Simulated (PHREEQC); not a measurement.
PHREEQC input (ion-association model, phreeqc.dat):

```
SOLUTION 1
  temp 20
  units mol/kgw
  pH 7 charge
  N(-3) 0.0023
  Si 0.00011
  Na 0.00022
  C(4) 0.0028
  K 0.0056
  P 3.4e-05
END
```

Output (species under 1e-10 mol/kgw left out):

```
Initial solution 1.

-----------------------------Solution composition------------------------------

	Elements           Molality       Moles

	C(4)              2.800e-03   2.800e-03
	K                 5.600e-03   5.600e-03
	N(-3)             2.300e-03   2.300e-03
	Na                2.200e-04   2.200e-04
	P                 3.400e-05   3.400e-05
	Si                1.100e-04   1.100e-04

----------------------------Description of solution----------------------------

                                       pH  =  10.918      Charge balance
                                       pe  =   4.000
    Specific Conductance (µS/cm,  20°C)  = 738
                        Density (g/cm³)  =   0.99855
                               Volume (L)  =   1.00191
                        Activity of water  =   1.000
                 Ionic strength (mol/kgw)  =   8.222e-03
                       Mass of water (kg)  =   1.000e+00
                 Total alkalinity (eq/kg)  =   8.086e-03
                       Total CO2 (mol/kg)  =   2.800e-03
                       Temperature (°C)  =  20.00
                  Electrical balance (eq)  =   2.481e-16
 Percent error, 100*(Cat-|An|)/(Cat+|An|)  =   0.00
                               Iterations  =   8
                                  Total H  = 1.110209e+02
                                  Total O  = 5.551582e+01

----------------------------Distribution of species----------------------------

                                               Log       Log       Log    mole V
   Species          Molality    Activity  Molality  Activity     Gamma  cm³/mol

   OH-             6.239e-04   5.670e-04    -3.205    -3.246    -0.042     -4.27
   H2O             5.551e+01   9.998e-01     1.744    -0.000     0.000     18.05
C(4)          2.800e-03
   CO3-2           2.294e-03   1.594e-03    -2.639    -2.797    -0.158     -5.52
   HCO3-           5.005e-04   4.570e-04    -3.301    -3.340    -0.040     24.35
   NaCO3-          4.946e-06   4.502e-06    -5.306    -5.347    -0.041     -1.45
   NaHCO3          5.174e-08   5.183e-08    -7.286    -7.285     0.001      1.80
   CO2             1.327e-08   1.329e-08    -7.877    -7.876     0.001     34.19
K             5.600e-03
   K+              5.600e-03   5.090e-03    -2.252    -2.293    -0.041      8.89
   KHPO4-          2.408e-07   2.199e-07    -6.618    -6.658    -0.040     38.55
N(-3)         2.300e-03
   NH3             2.225e-03   2.230e-03    -2.653    -2.652     0.001     24.19
   NH4+            7.464e-05   6.765e-05    -4.127    -4.170    -0.043     17.84
Na            2.200e-04
   Na+             2.150e-04   1.960e-04    -3.668    -3.708    -0.040     -1.67
   NaCO3-          4.946e-06   4.502e-06    -5.306    -5.347    -0.041     -1.45
   NaHCO3          5.174e-08   5.183e-08    -7.286    -7.285     0.001      1.80
   NaHPO4-         9.271e-09   8.465e-09    -8.033    -8.072    -0.040     34.14
P             3.400e-05
   HPO4-2          3.200e-05   2.215e-05    -4.495    -4.655    -0.160      7.07
   PO4-3           1.748e-06   7.474e-07    -5.758    -6.126    -0.369    -22.34
   KHPO4-          2.408e-07   2.199e-07    -6.618    -6.658    -0.040     38.55
   NaHPO4-         9.271e-09   8.465e-09    -8.033    -8.072    -0.040     34.14
   H2PO4-          4.853e-09   4.431e-09    -8.314    -8.353    -0.040     33.38
Si            1.100e-04
   H3SiO4-         1.005e-04   9.147e-05    -3.998    -4.039    -0.041     27.89
   H4SiO4          8.945e-06   8.962e-06    -5.048    -5.048     0.001     52.53
   H2SiO4-2        5.304e-07   3.686e-07    -6.275    -6.433    -0.158     (0)

------------------------------Saturation indices-------------------------------

  Phase               SI** log IAP   log K(293 K,   1 atm)

  Chalcedony       -1.44     -5.05   -3.61  SiO2
  CO2(g)           -6.47     -7.88   -1.41  CO2
  H2(g)           -29.88    -32.96   -3.09  H2
  H2O(g)           -1.63     -0.00    1.63  H2O
  NH3(g)           -4.55     -2.65    1.90  NH3
  O2(g)           -25.24    -28.09   -2.85  O2
  Quartz           -0.99     -5.05   -4.06  SiO2
  SiO2(a)          -2.29     -5.05   -2.75  SiO2

**For a gas, SI = log10(fugacity). Fugacity = pressure * phi / 1 atm.
  For ideal gases, phi = 1.
```

No solid was allowed to form. Complexes and solids missing from the database can't appear. Rows of some solids may be left out of the saturation table. The pe isn't typed and stays at its default of 4, so the indices of metals, sulfur and redox gases mean little.
